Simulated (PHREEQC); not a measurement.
Part of a PHREEQC output (ion-association model, phreeqc.dat) (species under 1e-09 mol/kgw left out):

```
Initial solution 1.

-----------------------------Solution composition------------------------------

	Elements           Molality       Moles

	C(4)              2.800e-05   2.800e-05
	N(-3)             3.800e-02   3.800e-02
	Si                1.300e-04   1.300e-04

----------------------------Description of solution----------------------------

                                       pH  =   9.949      Charge balance
                                       pe  =   4.000
    Specific Conductance (µS/cm,  58°C)  = 415
                        Density (g/cm³)  =   0.98396
                               Volume (L)  =   1.01699
                        Activity of water  =   0.999
                 Ionic strength (mol/kgw)  =   9.517e-04
                       Mass of water (kg)  =   1.000e+00
                 Total alkalinity (eq/kg)  =   3.800e-02
                       Total CO2 (mol/kg)  =   2.800e-05
                       Temperature (°C)  =  58.00
                  Electrical balance (eq)  =   1.009e-13
 Percent error, 100*(Cat-|An|)/(Cat+|An|)  =   0.00
                               Iterations  =   8
                                  Total H  = 1.111286e+02
                                  Total O  = 5.550762e+01

----------------------------Distribution of species----------------------------

                                               Log       Log       Log    mole V
   Species          Molality    Activity  Molality  Activity     Gamma  cm³/mol

   OH-             7.987e-04   7.695e-04    -3.098    -3.114    -0.016     -3.91
   H2O             5.551e+01   9.993e-01     1.744    -0.000     0.000     18.31
C(4)          2.800e-05
   HCO3-           1.642e-05   1.583e-05    -4.785    -4.800    -0.016     25.77
   CO3-2           1.158e-05   1.000e-05    -4.936    -5.000    -0.064     -5.96
   CO2             3.458e-09   3.458e-09    -8.461    -8.461     0.000     36.08
N(-3)         3.800e-02
   NH3             3.706e-02   3.707e-02    -1.431    -1.431     0.000     24.83
   NH4+            9.397e-04   9.050e-04    -3.027    -3.043    -0.016     18.25
Si            1.300e-04
   H3SiO4-         1.006e-04   9.698e-05    -3.997    -4.013    -0.016     27.99
   H4SiO4          2.896e-05   2.896e-05    -4.538    -4.538     0.000     50.15
   H2SiO4-2        3.982e-07   3.440e-07    -6.400    -6.463    -0.064     (0)

------------------------------Saturation indices-------------------------------

  Phase               SI** log IAP   log K(331 K,   1 atm)

  Chalcedony       -1.33     -4.54   -3.21  SiO2
  CO2(g)           -6.69     -8.46   -1.77  CO2
  H2(g)           -28.04    -31.18   -3.14  H2
  H2O(g)           -0.75     -0.00    0.75  H2O
  NH3(g)           -2.62     -1.43    1.19  NH3
  O2(g)           -17.38    -20.44   -3.06  O2
  Quartz           -0.99     -4.54   -3.54  SiO2
  SiO2(a)          -2.07     -4.54   -2.47  SiO2

**For a gas, SI = log10(fugacity). Fugacity = pressure * phi / 1 atm.
  For ideal gases, phi = 1.
```

Q: What share of the C does its main species hold, and what mean charge does dissolved C carry?

A: HCO3- holds 59 % of the C; over all its species the charge per C is -1.41.

No solid was allowed to form. Away from 25 °C the constants follow the database's enthalpies or fits; those with neither stay at their 25 °C values. Rows of some solids may be left out of the saturation table. The pe isn't typed and stays at its default of 4, so the indices of metals, sulfur and redox gases mean little. The printed conductance leaves out ions that have no diffusion coefficient in the database. Solids whose constants lack an enthalpy keep their 25 °C log K in the table.
